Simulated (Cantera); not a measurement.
**Dilute partial oxidation**

An isothermal, constant-pressure homogeneous reactor starts with 0.796 % C2H6, 3.35 % O2, 95.8 % N2, equivalence ratio 0.83, at 1300 K and 1.00 bar.

Detailed kinetics in Cantera: GRI-Mech 3.0 (53 species, 325 reactions). The temperature is held fixed by assumption; the heat of reaction is taken as removed at once.

| t (s) | x C2H6 | x O2 | x CO | x H | x H2O | x CH4 | x NO |
|---|---|---|---|---|---|---|---|
| 0.000100 | 0.00793 | 0.0335 | 2.83e-8 | 8.06e-7 | 4.80e-6 | 1.92e-6 | <1e-12 |
| 0.000203 | 0.00771 | 0.0335 | 1.40e-6 | 5.77e-6 | 7.58e-5 | 7.43e-6 | <1e-12 |
| 0.000412 | 0.00557 | 0.0326 | 0.000183 | 2.36e-5 | 0.00117 | 6.88e-5 | 8.81e-11 |
| 0.000838 | 0.000650 | 0.0262 | 0.00482 | 9.46e-5 | 0.00753 | 0.000501 | 4.76e-9 |
| 0.00170 | <1e-12 | 0.00941 | 0.00688 | 0.00130 | 0.0218 | 2.29e-12 | 1.51e-6 |
| 0.00346 | <1e-12 | 0.00668 | 0.00183 | 0.000251 | 0.0231 | <1e-12 | 2.21e-6 |
| 0.00702 | <1e-12 | 0.00594 | 0.000504 | 3.84e-5 | 0.0236 | <1e-12 | 2.29e-6 |
| 0.0143 | <1e-12 | 0.00574 | 0.000136 | 5.49e-6 | 0.0237 | <1e-12 | 2.29e-6 |
| 0.0289 | <1e-12 | 0.00569 | 3.46e-5 | 7.76e-7 | 0.0237 | <1e-12 | 2.29e-6 |
| 0.0588 | <1e-12 | 0.00568 | 8.30e-6 | 1.13e-7 | 0.0238 | <1e-12 | 2.29e-6 |
| 0.119 | <1e-12 | 0.00568 | 1.92e-6 | 1.83e-8 | 0.0238 | <1e-12 | 2.30e-6 |
| 0.242 | <1e-12 | 0.00568 | 4.59e-7 | 3.61e-9 | 0.0238 | <1e-12 | 2.30e-6 |
| 0.492 | <1e-12 | 0.00568 | 1.34e-7 | 9.56e-10 | 0.0238 | <1e-12 | 2.30e-6 |
| 1.00 | <1e-12 | 0.00568 | 5.74e-8 | 3.68e-10 | 0.0238 | <1e-12 | 2.30e-6 |
x: mole fraction; the columns are a selection and need not sum to one.

Equilibrium at this temperature and pressure: C2H6 <1e-12, O2 0.00564, CO 3.25e-8, H 1.85e-10, H2O 0.0238, CH4 <1e-12, NO 7.18e-5 (gas phase only).
